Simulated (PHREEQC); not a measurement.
Part of a PHREEQC output (ion-association model, phreeqc.dat) (species under 1e-09 mol/kgw left out):

```
Initial solution 1.

-----------------------------Solution composition------------------------------

	Elements           Molality       Moles

	C(4)              4.600e-02   4.600e-02
	N(-3)             4.600e-02   4.600e-02

----------------------------Description of solution----------------------------

                                       pH  =   7.768      Charge balance
                                       pe  =   4.000
    Specific Conductance (µS/cm,  25°C)  = 4661
                        Density (g/cm³)  =   0.99866
                               Volume (L)  =   1.00496
                        Activity of water  =   0.998
                 Ionic strength (mol/kgw)  =   4.501e-02
                       Mass of water (kg)  =   1.000e+00
                 Total alkalinity (eq/kg)  =   4.600e-02
                       Total CO2 (mol/kg)  =   4.600e-02
                       Temperature (°C)  =  25.00
                  Electrical balance (eq)  =  -2.560e-17
 Percent error, 100*(Cat-|An|)/(Cat+|An|)  =  -0.00
                               Iterations  =   5
                                  Total H  = 1.112396e+02
                                  Total O  = 5.564281e+01

----------------------------Distribution of species----------------------------

                                               Log       Log       Log    mole V
   Species          Molality    Activity  Molality  Activity     Gamma  cm³/mol

   OH-             7.236e-07   5.922e-07    -6.141    -6.228    -0.087     -3.89
   H+              1.989e-08   1.706e-08    -7.701    -7.768    -0.066      0.00
   H2O             5.551e+01   9.984e-01     1.744    -0.001     0.000     18.07
C(4)          4.600e-02
   HCO3-           4.438e-02   3.703e-02    -1.353    -1.431    -0.079     24.96
   CO2             1.408e-03   1.423e-03    -2.851    -2.847     0.005     34.43
   CO3-2           2.100e-04   1.018e-04    -3.678    -3.992    -0.314     -4.57
   (CO2)2          3.678e-08   3.717e-08    -7.434    -7.430     0.005     68.87
N(-3)         4.600e-02
   NH4+            4.480e-02   3.624e-02    -1.349    -1.441    -0.092     18.10
   NH3             1.198e-03   1.210e-03    -2.922    -2.917     0.005     24.42

------------------------------Saturation indices-------------------------------

  Phase               SI** log IAP   log K(298 K,   1 atm)

  CO2(g)           -1.38     -2.85   -1.47  CO2
  H2(g)           -23.58    -26.69   -3.10  H2
  H2O(g)           -1.50     -0.00    1.50  H2O
  NH3(g)           -4.71     -2.92    1.80  NH3
  O2(g)           -36.12    -39.01   -2.89  O2

**For a gas, SI = log10(fugacity). Fugacity = pressure * phi / 1 atm.
  For ideal gases, phi = 1.
```

Problem. What share of the N does its main species hold, and what mean charge does dissolved N carry?

Solution. NH4+ holds 97 % of the N; over all its species the charge per N is 0.97.

Precipitation was switched off in this run. Carbamate, which ammonia and carbonate form, is missing from the database. Rows of some solids may be left out of the saturation table. The pe isn't typed and stays at its default of 4, so the indices of metals, sulfur and redox gases mean little.
